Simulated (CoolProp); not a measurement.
A single-stage vapour-compression cycle with isopentane: evaporating at 274.15 K (dew point), condensing at 323.15 K (bubble point), superheat 5 K, subcooling 0 K, compressor efficiency 0.9, no pressure losses. Each further row changes one setting.

Computed with CoolProp (reference Helmholtz-energy equation of state, Lemmon 2006). It is a short technical equation, of lower accuracy than the large ones.

| case | cooling COP | pressure ratio | discharge temperature (K) | refrigerating effect (kJ/kg) | volumetric capacity (kJ/m³) |
|---|---|---|---|---|---|
| as stated | 4.07 | 5.70 | 323.1 | 259 | 296 |
| evaporating temperature 279.15 K | 4.73 | 4.62 | 323.1 | 266 | 371 |
| condensing temperature 318.15 K | 4.67 | 4.91 | 318.1 | 271 | 310 |
| subcooling 5 K | 4.26 | 5.70 | 323.1 | 271 | 310 |
| superheat 15 K | 4.16 | 5.70 | 331.7 | 275 | 303 |
| compressor efficiency 0.8 | 3.62 | 5.70 | 326.0 | 259 | 296 |

The compression ends wet for: as stated; evaporating temperature 279.15 K; condensing temperature 318.15 K; subcooling 5 K.
